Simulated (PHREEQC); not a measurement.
A solution holds 0.01 mol Sr(NO3)2, 0.42 mol ZnCl2, 0.6 mol HCl and 0.019 mol Na2SO4 per kg of water, at 25 °C. Closed to the air; pH follows from the charge balance.

Model: ion-association model, phreeqc.dat, run in PHREEQC.

Task: Give the saturation index SI = log(IAP/K) of Celestite (SrSO4), Halite (NaCl), before anything precipitates. Which could form?

Result: Celestite +0.52; Halite -3.33. Supersaturated: Celestite. (pH 0.37.)

The ionic strength is past about 0.7 mol/kgw, beyond the range of this activity model, so the values are rough.

A positive SI says that a solid can form, not how fast.
